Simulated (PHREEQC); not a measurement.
Part of a PHREEQC output (ion-association model, phreeqc.dat) (species under 1e-09 mol/kgw left out):

```
Initial solution 1.

-----------------------------Solution composition------------------------------

	Elements           Molality       Moles

	Ca                1.800e-04   1.800e-04
	Cl                7.000e-03   7.000e-03
	Na                7.040e-03   7.040e-03
	P                 2.000e-05   2.000e-05
	S(6)              1.800e-04   1.800e-04

----------------------------Description of solution----------------------------

                                       pH  =   8.102      Charge balance
                                       pe  =   4.000
    Specific Conductance (µS/cm,  25°C)  = 875
                        Density (g/cm³)  =   0.99736
                               Volume (L)  =   1.00308
                        Activity of water  =   1.000
                 Ionic strength (mol/kgw)  =   7.755e-03
                       Mass of water (kg)  =   1.000e+00
                 Total alkalinity (eq/kg)  =   2.000e-05
                       Temperature (°C)  =  25.00
                  Electrical balance (eq)  =   1.762e-17
 Percent error, 100*(Cat-|An|)/(Cat+|An|)  =   0.00
                               Iterations  =   8
                                  Total H  = 1.110125e+02
                                  Total O  = 5.550702e+01

----------------------------Distribution of species----------------------------

                                               Log       Log       Log    mole V
   Species          Molality    Activity  Molality  Activity     Gamma  cm³/mol

   OH-             1.406e-06   1.280e-06    -5.852    -5.893    -0.041     -4.05
   H+              8.583e-09   7.907e-09    -8.066    -8.102    -0.036      0.00
   H2O             5.551e+01   9.998e-01     1.744    -0.000     0.000     18.07
Ca            1.800e-04
   Ca+2            1.763e-04   1.232e-04    -3.754    -3.909    -0.156    -17.96
   CaSO4           2.636e-06   2.640e-06    -5.579    -5.578     0.001      7.50
   CaHPO4          8.034e-07   8.048e-07    -6.095    -6.094     0.001     (0)
   CaPO4-          2.633e-07   2.408e-07    -6.579    -6.618    -0.039     (0)
   CaH2PO4+        5.231e-09   4.783e-09    -8.281    -8.320    -0.039     (0)
   CaOH+           2.835e-09   2.585e-09    -8.547    -8.588    -0.040     (0)
Cl            7.000e-03
   Cl-             7.000e-03   6.377e-03    -2.155    -2.195    -0.041     18.13
Na            7.040e-03
   Na+             7.036e-03   6.423e-03    -2.153    -2.192    -0.040     -1.40
   NaSO4-          4.243e-06   3.880e-06    -5.372    -5.411    -0.039     14.22
   NaHPO4-         1.632e-07   1.492e-07    -6.787    -6.826    -0.039     34.02
P             2.000e-05
   HPO4-2          1.710e-05   1.192e-05    -4.767    -4.924    -0.157      6.92
   H2PO4-          1.660e-06   1.518e-06    -5.780    -5.819    -0.039     33.27
   CaHPO4          8.034e-07   8.048e-07    -6.095    -6.094     0.001     (0)
   CaPO4-          2.633e-07   2.408e-07    -6.579    -6.618    -0.039     (0)
   NaHPO4-         1.632e-07   1.492e-07    -6.787    -6.826    -0.039     34.02
   CaH2PO4+        5.231e-09   4.783e-09    -8.281    -8.320    -0.039     (0)
   PO4-3           1.565e-09   6.794e-10    -8.806    -9.168    -0.362    -22.77
S(6)          1.800e-04
   SO4-2           1.731e-04   1.205e-04    -3.762    -3.919    -0.157     14.73
   NaSO4-          4.243e-06   3.880e-06    -5.372    -5.411    -0.039     14.22
   CaSO4           2.636e-06   2.640e-06    -5.579    -5.578     0.001      7.50

------------------------------Saturation indices-------------------------------

  Phase               SI** log IAP   log K(298 K,   1 atm)

  Gypsum           -3.25     -7.83   -4.58  CaSO4:2H2O
  H2(g)           -24.25    -27.35   -3.10  H2
  H2O(g)           -1.50     -0.00    1.50  H2O
  Halite           -5.96     -4.39    1.57  NaCl
  Hydroxyapatite    1.51     -1.91   -3.42  Ca5(PO4)3OH
  O2(g)           -34.78    -37.67   -2.89  O2

**For a gas, SI = log10(fugacity). Fugacity = pressure * phi / 1 atm.
  For ideal gases, phi = 1.
```

### Question
What share of the P does its main species hold, and what mean charge does dissolved P carry?

### Answer
HPO4-2 holds 86 % of the P; over all its species the charge per P is -1.81.

No solid was allowed to form. Saturation is exceeded, for instance for Hydroxyapatite; the values hold only as long as no solid forms. Rows of some solids may be left out of the saturation table. The pe isn't typed and stays at its default of 4, so the indices of metals, sulfur and redox gases mean little.
